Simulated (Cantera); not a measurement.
# Ignition delay

Mixture: 3.91 % C₂H₄, 20.2 % O₂, 75.9 % N₂, equivalence ratio 0.58, at 0.799 atm, adiabatic and at constant volume. Ignition delay is the time to a rise of 400 K.

Cantera simulation using GRI-Mech 3.0 (53 species, 325 reactions); the numbers are that mechanism's predictions, not measurements. GRI-Mech 3.0 was tuned for natural gas; its chemistry of ethylene as a main component is partial and can be far from experiment.

```json
[
 {"T0 (K)": "1148", "delay (ms)": "1.02"},
 {"T0 (K)": "1198", "delay (ms)": "0.366"},
 {"T0 (K)": "1248", "delay (ms)": "0.201"},
 {"T0 (K)": "1298", "delay (ms)": "0.132"},
 {"T0 (K)": "1348", "delay (ms)": "0.0943"},
 {"T0 (K)": "1398", "delay (ms)": "0.0714"}
]
```

```
Quantity                                               Result
--------------------------------------------------  ---------
apparent activation energy between 1298 and 1398 K  92 kJ/mol
```
